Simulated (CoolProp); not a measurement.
A simple Rankine cycle with R1234yf: condensing at 313.15 K, boiler at 2.64 MPa, turbine inlet 395.4 K, turbine efficiency 0.9, pump efficiency 0.6, no recuperator. Each further row changes one setting.

The numbers come from the reference Helmholtz-energy equation of state, Lemmon 2022 in CoolProp.

```
case                             thermal efficiency (%)  net work (kJ/kg)  heat in (kJ/kg)  turbine exit temperature (K)  volume ratio over the turbine
-------------------------------  ----------------------  ----------------  ---------------  ----------------------------  -----------------------------
as stated                                           8.2              16.7              203                         361.8                           2.76
condensing temperature 305.15 K                     9.7              20.8              214                         355.6                           3.41
boiler pressure 1.85 MPa                            5.5              11.7              214                         376.0                           1.85
turbine efficiency 0.8                              7.2              14.5              203                         363.8                           2.79
```
